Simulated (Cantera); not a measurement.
Input (Python, Cantera) and output of one run.

```python
import numpy as np
import cantera as ct

gas_names = [...]  # 151 gases of nasa_gas.yaml made of C, H, N, O, Si
cond_names = """
    C(gr) C6H6(L) C7H8(L) C8H18(L),n-octa H2O(s) H2O(L) Si(cr) Si(L) SiC(b) SiO2(Lqz) SiO2(hqz) SiO2(L)
    Si2N2O(s) Si3N4(a)
""".split()


# ... load() reads the species with a 1 bar reference pressure and builds the phases ...
atoms = {
    'Si3N4': {'Si': 3, 'N': 4},
    'CO2': {'C': 1, 'O': 2},
    'H2': {'H': 2},
    'H2O': {'H': 2, 'O': 1},
}
top_T = {'C(gr)': 4500, 'SiC(b)': 3050, 'Si2N2O(s)': 2100, 'Si3N4(a)': 2400}  # K; cautious upper limits of use, not melting points


# ... equilibrate(T, P, feed) seeds the gas with the atoms and calls Mixture.equilibrate('TP', solver="gibbs", rtol=1e-10, max_steps=50000) ...
results = []
feed = {'Si3N4': 1, 'CO2': 0.55, 'H2': 1, 'H2O': 1.1}  # mol
for P in [0.1, 0.75, 5.6, 42, 320, 2400, 18000, 130000, 1000000]:
    for T in [1298, 1348, 1398, 1448, 1498, 1548, 1598, 1648, 1698, 1748, 1798, 1848]:
        mix = equilibrate(T, P, feed)
        results.append((T, P, feed, dict(zip(mix.species_names, mix.species_moles))))

for T, P, feed, n in results:
    print(f"{T:7g} {P:10.4g}  " + (" + ".join(c for c in cond_names if n.get(c, 0) > 1e-12) or "gas only"))
```

It prints:

```
   1298        0.1  SiC(b) + Si2N2O(s)
   1348        0.1  SiC(b) + Si2N2O(s)
   1398        0.1  Si(cr) + SiC(b)
   1448        0.1  Si(cr) + SiC(b)
   1498        0.1  Si(cr) + SiC(b)
   1548        0.1  Si(cr) + SiC(b)
   1598        0.1  SiC(b)
   1648        0.1  SiC(b)
   1698        0.1  gas only
   1748        0.1  gas only
   1798        0.1  gas only
   1848        0.1  gas only
   1298       0.75  SiO2(hqz) + Si2N2O(s)
   1348       0.75  Si2N2O(s)
   1398       0.75  SiC(b) + Si2N2O(s)
   1448       0.75  SiC(b) + Si2N2O(s)
   1498       0.75  Si(cr) + SiC(b)
   1548       0.75  Si(cr) + SiC(b)
   1598       0.75  Si(cr) + SiC(b)
   1648       0.75  Si(cr) + SiC(b)
   1698       0.75  SiC(b)
   1748       0.75  SiC(b)
   1798       0.75  gas only
   1848       0.75  gas only
   1298        5.6  SiO2(hqz) + Si2N2O(s)
   1348        5.6  SiO2(hqz) + Si2N2O(s)
   1398        5.6  Si2N2O(s)
   1448        5.6  Si2N2O(s)
   1498        5.6  SiC(b) + Si2N2O(s)
   1548        5.6  Si(cr) + SiC(b) + Si2N2O(s)
   1598        5.6  Si(cr) + SiC(b)
   1648        5.6  Si(cr) + SiC(b)
   1698        5.6  Si(L) + SiC(b)
   1748        5.6  Si(L) + SiC(b)
   1798        5.6  Si(L) + SiC(b)
   1848        5.6  SiC(b)
   1298         42  SiO2(hqz) + Si2N2O(s)
   1348         42  SiO2(hqz) + Si2N2O(s)
   1398         42  SiO2(hqz) + Si2N2O(s)
   1448         42  SiO2(hqz) + Si2N2O(s)
   1498         42  Si2N2O(s)
   1548         42  Si2N2O(s)
   1598         42  SiC(b) + Si2N2O(s)
   1648         42  SiC(b) + Si2N2O(s)
   1698         42  Si(L) + SiC(b)
   1748         42  Si(L) + SiC(b)
   1798         42  Si(L) + SiC(b)
   1848         42  Si(L) + SiC(b)
   1298        320  SiO2(hqz) + Si2N2O(s)
   1348        320  SiO2(hqz) + Si2N2O(s)
   1398        320  SiO2(hqz) + Si2N2O(s)
   1448        320  SiO2(hqz) + Si2N2O(s)
   1498        320  SiO2(hqz) + Si2N2O(s)
   1548        320  SiO2(hqz) + Si2N2O(s)
   1598        320  Si2N2O(s)
   1648        320  Si2N2O(s)
   1698        320  SiC(b) + Si2N2O(s)
   1748        320  SiC(b) + Si2N2O(s)
   1798        320  Si(L) + SiC(b)
   1848        320  Si(L) + SiC(b)
   1298       2400  SiO2(hqz) + Si2N2O(s)
   1348       2400  SiO2(hqz) + Si2N2O(s)
   1398       2400  SiO2(hqz) + Si2N2O(s)
   1448       2400  SiO2(hqz) + Si2N2O(s)
   1498       2400  SiO2(hqz) + Si2N2O(s)
   1548       2400  SiO2(hqz) + Si2N2O(s)
   1598       2400  SiO2(hqz) + Si2N2O(s)
   1648       2400  SiO2(hqz) + Si2N2O(s)
   1698       2400  SiO2(L) + Si2N2O(s)
   1748       2400  Si2N2O(s)
   1798       2400  SiC(b) + Si2N2O(s)
   1848       2400  SiC(b) + Si2N2O(s)
   1298    1.8e+04  C(gr) + SiO2(hqz) + Si2N2O(s)
   1348    1.8e+04  C(gr) + SiO2(hqz) + Si2N2O(s)
   1398    1.8e+04  SiO2(hqz) + Si2N2O(s)
   1448    1.8e+04  SiO2(hqz) + Si2N2O(s)
   1498    1.8e+04  SiO2(hqz) + Si2N2O(s)
   1548    1.8e+04  SiO2(hqz) + Si2N2O(s)
   1598    1.8e+04  SiO2(hqz) + Si2N2O(s)
   1648    1.8e+04  SiO2(hqz) + Si2N2O(s)
   1698    1.8e+04  SiO2(L) + Si2N2O(s)
   1748    1.8e+04  SiO2(L) + Si2N2O(s)
   1798    1.8e+04  SiO2(L) + Si2N2O(s)
   1848    1.8e+04  SiO2(L) + Si2N2O(s)
   1298    1.3e+05  C(gr) + SiO2(hqz) + Si2N2O(s)
   1348    1.3e+05  C(gr) + SiO2(hqz) + Si2N2O(s)
   1398    1.3e+05  C(gr) + SiO2(hqz) + Si2N2O(s)
   1448    1.3e+05  C(gr) + SiO2(hqz) + Si2N2O(s)
   1498    1.3e+05  SiO2(hqz) + Si2N2O(s)
   1548    1.3e+05  SiO2(hqz) + Si2N2O(s)
   1598    1.3e+05  SiO2(hqz) + Si2N2O(s)
   1648    1.3e+05  SiO2(hqz) + Si2N2O(s)
   1698    1.3e+05  SiO2(L) + Si2N2O(s)
   1748    1.3e+05  SiO2(L) + Si2N2O(s)
   1798    1.3e+05  SiO2(L) + Si2N2O(s)
   1848    1.3e+05  SiO2(L) + Si2N2O(s)
   1298      1e+06  C(gr) + SiO2(hqz) + Si2N2O(s)
   1348      1e+06  C(gr) + SiO2(hqz) + Si2N2O(s)
   1398      1e+06  C(gr) + SiO2(hqz) + Si2N2O(s)
   1448      1e+06  C(gr) + SiO2(hqz) + Si2N2O(s)
   1498      1e+06  C(gr) + SiO2(hqz) + Si2N2O(s)
   1548      1e+06  C(gr) + SiO2(hqz) + Si2N2O(s)
   1598      1e+06  C(gr) + SiO2(hqz) + Si2N2O(s)
   1648      1e+06  SiO2(hqz) + Si2N2O(s)
   1698      1e+06  SiO2(L) + Si2N2O(s)
   1748      1e+06  SiO2(L) + Si2N2O(s)
   1798      1e+06  SiO2(L) + Si2N2O(s)
   1848      1e+06  SiO2(L) + Si2N2O(s)
```

Cantera equilibrium calculation (NASA polynomials, part measured and part estimated; ideal gas, pure solids and liquids). Mutual solubility and eutectic melting of coexisting phases are not modelled. The tables hold silica as quartz up to 1696 K and as liquid above; real silica turns to tridymite and cristobalite and melts near 1996 K. Gases not in the tables: Si(OH)4.
